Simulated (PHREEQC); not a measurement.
0.05 mol of Barite (BaSO4) is brought to equilibrium with 1 kg of water holding 0.001 mol/kgw NaCl, at 25 °C, the pH being set by adding NaOH or HCl. Oxygen is held at 0.21 atm. The system is closed to CO2. The run lets Barite precipitate or redissolve, and no other solid.

All values are PHREEQC results (ion-association model, phreeqc.dat), not measurements.

Problem. Predict HSO4- (mol/kgw) at pH = 4.4, 7.55, 8.95, 9.65.

Solution. 
| pH | HSO4- (mol/kgw) |
|---|---|
| 4.4 | 4.79e-8 |
| 7.55 | 3.40e-11 |
| 8.95 | 1.35e-12 |
| 9.65 | 2.70e-13 |

Complexes and solids missing from the database can't appear.
